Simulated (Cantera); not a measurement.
An adiabatic, constant-pressure homogeneous reactor starts with 7.75 % C₂H₄, 19.4 % O₂, 72.9 % N₂, equivalence ratio 1.2, at 1448 K and 1.00 atm.

Computed with Cantera and GRI-Mech 3.0 (53 species, 325 reactions). GRI-Mech 3.0 was tuned for natural gas; its chemistry of ethylene as a main component is partial and can be far from experiment.

Question: Predict: time of steepest temperature rise; temperature at 2.00 s; equilibrium temperature; x(O₂) at 2.00 s; x(H₂O) at 2.00 s; x(CO) at 2.00 s; x(NO) at 2.00 s.

Answer: time of steepest temperature rise: 42.0 µs
temperature at 2.00 s: 2837 K
equilibrium temperature: 2837 K
x(O₂) at 2.00 s: 0.0118 (gas-phase equilibrium 0.0118)
x(H₂O) at 2.00 s: 0.103 (gas-phase equilibrium 0.103)
x(CO) at 2.00 s: 0.0887 (gas-phase equilibrium 0.0887)
x(NO) at 2.00 s: 0.00850 (gas-phase equilibrium 0.00850)
